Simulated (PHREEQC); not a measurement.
Arsenic or selenium liquor: speciation

Dissolve 0.00325 mol/kgw H3AsO3, 0.0085 mol/kgw NH3 and 0.0105 mol/kgw NaCl at 10 °C. Closed to the air; pH follows from the charge balance.

Equilibrium calculation in PHREEQC: ion-association model, wateq4f.dat.

pH: 10.09
ionic strength: 0.0133 mol/kgw
total alkalinity: 8.50 meq/kg

```
species  molality  activity   log γ
-------  --------  --------  ------
Cl-        0.0105   0.00935  -0.051
Na+        0.0105   0.00938  -0.049
NH3       0.00571   0.00571   0.000
NH4+      0.00279   0.00249  -0.049
H2AsO3-   0.00275   0.00245  -0.049
H3AsO3   0.000504  0.000506   0.001
OH-       4.05e-5   3.61e-5  -0.051
HAsO3-2   4.81e-8   3.05e-8  -0.198
```

Precipitation was switched off in this run. Species that the database lacks are ignored. Away from 25 °C the constants follow the database's enthalpies or fits; those with neither stay at their 25 °C values.
